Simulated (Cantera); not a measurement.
Input (Python, Cantera) and output of one run.

```python
import numpy as np
import cantera as ct

gas_names = """
    F FO FO2 F2 F2O FS2F,fluorodisu H HF HOF HO2 HSO3F H2 H2F2 H2O H2O2 H2S H2SO4 H3F3 H4F4 H5F5 H6F6
    H7F7 O OH O2 O3 S SF SF2 SF3 SF4 SF5 SF6 SH SO SOF2 SO2 SO2F2 SO3 S2 S2F2,thiothiony S2O S8
""".split()
cond_names = """
    H2O(s) H2O(L) H2SO4(L) S(cr1) S(cr2) S(L)
""".split()


# ... load() reads the species with a 1 bar reference pressure and builds the phases ...
atoms = {
    'HF': {'H': 1, 'F': 1},
    'O2': {'O': 2},
    'SO2': {'S': 1, 'O': 2},
}
top_T = {}  # K; cautious upper limits of use, not melting points


# ... equilibrate(T, P, feed) seeds the gas with the atoms and calls Mixture.equilibrate('TP', solver="vcs", rtol=1e-11, max_steps=5000) ...
results = []
feed = {'HF': 1, 'O2': 0.12, 'SO2': 0.0071}  # mol
P = 10000  # Pa
for T in [2673, 2723, 2773, 2823, 2873, 2923, 2973, 3023, 3073]:
    mix = equilibrate(T, P, feed)
    results.append((T, P, feed, dict(zip(mix.species_names, mix.species_moles))))

top = {s: max(r[3][s] / sum(r[3][g] for g in gas_names) for r in results) for s in gas_names}
cols = sorted((s for s in top if top[s] > 1e-06), key=lambda s: -top[s])[:6]
seen = [c for c in cond_names if any(r[3].get(c, 0) > 1e-12 for r in results)]
print("log10 of partial pressures in bar; condensed amounts in mol")
print(f"{'T/K':>10s}" + "".join(f"{s[:9]:>10s}" for s in cols + seen))
for T, P, feed, n in results:
    ng = sum(n[g] for g in gas_names)
    print(f"{T:10.4g}" + "".join(f"{np.log10(max(n[s] / ng * P / 1e5, 1e-99)):10.3f}" for s in cols)
          + "".join(f"{n.get(c, 0):10.4g}" for c in seen))
```

It prints:

```
log10 of partial pressures in bar; condensed amounts in mol
       T/K        HF         O        O2         F         H        OH
      2673    -1.072    -2.529    -2.074    -2.723    -3.427    -3.182
      2723    -1.076    -2.448    -2.096    -2.657    -3.284    -3.120
      2773    -1.081    -2.372    -2.121    -2.591    -3.149    -3.064
      2823    -1.087    -2.301    -2.150    -2.527    -3.021    -3.014
      2873    -1.093    -2.235    -2.183    -2.464    -2.899    -2.971
      2923    -1.100    -2.175    -2.222    -2.402    -2.783    -2.935
      2973    -1.109    -2.119    -2.265    -2.341    -2.673    -2.905
      3023    -1.118    -2.069    -2.314    -2.281    -2.570    -2.883
      3073    -1.129    -2.024    -2.369    -2.222    -2.472    -2.867
```

Cantera equilibrium calculation (NASA polynomials, part measured and part estimated; ideal gas, pure solids and liquids).
